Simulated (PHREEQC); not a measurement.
Solution (25 °C): 1.1 mol/kgw Na2CO3, 0.33 mol/kgw H3BO3 and 4.2 mol/kgw KBr. Closed to the air; pH follows from the charge balance.

Computed with PHREEQC (Pitzer model, pitzer.dat).

Give the saturation index SI = log(IAP/K) of K2B4O7:4H2O (K2B4O7:4H2O), Natron (Na2CO3:10H2O), Nahcolite (NaHCO3), NaBO2:4H2O (NaBO2:4H2O), Kalicinite (KHCO3), Borax (Na2(B4O5(OH)4):8H2O), KB5O8:4H2O (KB5O8:4H2O), before anything precipitates. Which could form?

K2B4O7:4H2O -1.32; Natron -1.04; Nahcolite -0.59; NaBO2:4H2O -1.61; Kalicinite -1.19; Borax -0.86; KB5O8:4H2O -4.74. All of them are undersaturated. (pH 10.22.)

In brines, pH and single-ion activities rest on the MacInnes convention.

A positive SI says that a solid can form, not how fast.
